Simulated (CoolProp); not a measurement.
A single-stage vapour-compression cycle with R1123: evaporating at 234.15 K (dew point), condensing at 295.15 K (bubble point), superheat 0 K, subcooling 5 K, compressor efficiency 0.65, no pressure losses. Each further row changes one setting.

Computed with CoolProp (reference Helmholtz-energy equation of state, Akasaka 2020).

```
case                              cooling COP  pressure ratio  discharge temperature (K)  refrigerating effect (kJ/kg)  volumetric capacity (kJ/m³)
--------------------------------  -----------  --------------  -------------------------  ----------------------------  ---------------------------
as stated                                1.79            6.99                      337.3                           128                         1640
evaporating temperature 239.15 K         2.05             [?]                      332.5                           131                         2030
condensing temperature 290.15 K          2.04            6.15                      330.0                           136                         1740
subcooling 10 K                          1.90            6.99                      337.3                           136                         1740
superheat 10 K                           1.80            6.99                      348.6                           136                          [?]
compressor efficiency 0.55               1.52            6.99                        [?]                           128                         1640
```

### Question
Fill in the missing entries.

### Answer

- evaporating temperature 239.15 K, pressure ratio: 5.72
- superheat 10 K, volumetric capacity (kJ/m³): 1650
- compressor efficiency 0.55, discharge temperature (K): 349.5
